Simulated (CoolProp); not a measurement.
A single-stage vapour-compression cycle with the fluid: evaporating at 266.15 K (dew point), condensing at 302.15 K (bubble point), superheat 10 K, subcooling 2 K, compressor efficiency 0.9, no pressure losses. The same conditions are run with several fluids, on thermodynamics alone (safety and materials aside).

Values from CoolProp's reference Helmholtz-energy equation of state of each fluid (CH2F2 (R32): Tillner-Roth 1997; R152A: Outcalt 1996; isopentane: Lemmon 2006; hydrogen chloride: Thol 2018; dimethyl ether: Wu 2011; R1336mzz(Z): McLinden 2020).

| fluid | cooling COP | pressure ratio | discharge temperature (K) | refrigerating effect (kJ/kg) | volumetric capacity (kJ/m³) |
|---|---|---|---|---|---|
| CH2F2 (R32) | 5.42 | 2.91 | 347.3 | 276 | 4550 |
| R152A | 5.79 | 3.29 | 328.6 | 265 | 1650 |
| isopentane | 5.95 | 4.17 | 310.2 | 309 | 249 |
| hydrogen chloride | 4.76 | 2.41 | 358.4 | 268 | 11300 |
| dimethyl ether | 5.84 | 3.19 | 327.5 | 378 | 1660 |
| R1336mzz(Z) | 5.89 | 4.92 | 309.1 | 150 | 189 |
